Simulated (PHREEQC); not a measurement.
Part of a PHREEQC output (ion-association model, phreeqc.dat) (species under 1e-09 mol/kgw left out):

```
Initial solution 1.

-----------------------------Solution composition------------------------------

	Elements           Molality       Moles

	F                 2.340e-01   2.340e-01
	Si                3.900e-02   3.900e-02

----------------------------Description of solution----------------------------

                                       pH  =   1.259      Charge balance
                                       pe  =   4.000
    Specific Conductance (µS/cm,  75°C)  = 45857
                        Density (g/cm³)  =   0.97861
                               Volume (L)  =   1.02798
                        Activity of water  =   0.998
                 Ionic strength (mol/kgw)  =   1.019e-01
                       Mass of water (kg)  =   1.000e+00
                 Total alkalinity (eq/kg)  =  -2.340e-01
                       Temperature (°C)  =  75.00
                  Electrical balance (eq)  =   6.849e-10
 Percent error, 100*(Cat-|An|)/(Cat+|An|)  =   0.00
                               Iterations  =  13
                                  Total H  = 1.111313e+02
                                  Total O  = 5.552667e+01

----------------------------Distribution of species----------------------------

                                               Log       Log       Log    mole V
   Species          Molality    Activity  Molality  Activity     Gamma  cm³/mol

   H+              6.799e-02   5.507e-02    -1.168    -1.259    -0.092      0.00
   H2O             5.551e+01   9.977e-01     1.744    -0.001     0.000     18.48
F             2.340e-01
   SiF6-2          3.389e-02   1.152e-02    -1.470    -1.939    -0.469     43.99
   HF              3.044e-02   3.116e-02    -1.517    -1.506     0.010     13.82
   F-              1.914e-04   1.416e-04    -3.718    -3.849    -0.131     -1.98
   HF2-            2.520e-05   1.914e-05    -4.599    -4.718    -0.119     22.82
Si            3.900e-02
   SiF6-2          3.389e-02   1.152e-02    -1.470    -1.939    -0.469     43.99
   H4SiO4          5.113e-03   5.235e-03    -2.291    -2.281     0.010     49.53

------------------------------Saturation indices-------------------------------

  Phase               SI** log IAP   log K(348 K,   1 atm)

  Chalcedony        0.78     -2.28   -3.05  SiO2
  H2(g)           -10.72    -13.85   -3.13  H2
  H2O(g)           -0.42     -0.00    0.42  H2O
  O2(g)           -47.76    -50.86   -3.10  O2
  Quartz            1.07     -2.28   -3.35  SiO2
  SiO2(a)           0.08     -2.28   -2.36  SiO2

**For a gas, SI = log10(fugacity). Fugacity = pressure * phi / 1 atm.
  For ideal gases, phi = 1.
```

**Question.** What share of the F does its main species hold, and what mean charge does dissolved F carry?

**Answer.** SiF6-2 holds 87 % of the F; over all its species the charge per F is -0.29.

Precipitation was switched off in this run. Examples of supersaturated solids here: SiO2(a), Quartz (slow to form). Others may be too. Constants without temperature data keep their 25 °C values here. SiF6-2 is the database's only silicon fluoride. Rows of some solids may be left out of the saturation table. The pe isn't typed and stays at its default of 4, so the indices of metals, sulfur and redox gases mean little. The printed conductance leaves out ions that have no diffusion coefficient in the database. Solids whose constants lack an enthalpy keep their 25 °C log K in the table.
